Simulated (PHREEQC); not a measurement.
Model water analysis in mg/kgw, 20 °C, pH 7.65, pe 2.1:

```
constituent         mg/kgw
------------------  ------
Na                    8890
K                      169
Ca                    1680
Mg                    34.6
Cl                   16100
S(6) as SO4           1520
Alkalinity as HCO3    7.42
Sr                     734
Ba                    2.75
```

Cl is adjusted to close the charge balance.
Valence states are taken as typed.

Model: ion-association model, phreeqc.dat, run in PHREEQC.

Q: The ionic strength comes out as 0.541 mol/kgw. What activity coefficients do Sr+2, K+, NaSO4-, HCO3-, Cl- get?

A: Sr+2 0.26, K+ 0.64, NaSO4- 0.69, HCO3- 0.69, Cl- 0.65.

No solid was allowed to form. The solution is supersaturated, for example in Barite, Celestite, so a real one may precipitate; this is no full list. Complexes and solids missing from the database can't appear.
